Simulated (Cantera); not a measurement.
Input: 1 mol Ti, 83 mol H₂, 280 mol N₂, 0.6 mol C₃H₈, held at 1677 °C and 750 Torr.

Equilibrium computed with Cantera from the NASA thermochemical tables; the gas is ideal and each condensed phase is pure. Mutual solubility and eutectic melting of coexisting phases are not modelled. TiN, TiC: taken at fixed stoichiometry. Condensed phases not in the tables: solid solutions among these carbides, nitrides and lower oxides. Kinetics and transport are ignored.

| species | before | after |
|---|---|---|
| N₂ | 0.764 | 0.765 |
| H₂ | 0.232 | 0.232 |
| HCN | 0.00331 | 0.00204 |
| H | 0.000552 | 0.00151 |
| CH₄ | 1.71e-5 | 1.40e-6 |
| C₂H₂ (acetylene) | 5.41e-5 | 2.05e-5 |
| HNC | 0.000172 | 0.000106 |
| TiC(s), mol | 0.481 | 1.000 |
| TiN(s), mol | 0.519 | 0 |
Gas species are given as mole fractions.

Name the change that produced these shifts.
A) pressure from 750 Torr to 100 Torr
B) temperature from 1677 °C to 1325 °C
C) temperature from 1677 °C to 802 °C
D) pressure from 750 Torr to 0.0975 Torr

A, pressure from 750 Torr to 100 Torr. TiC: taken at fixed stoichiometry
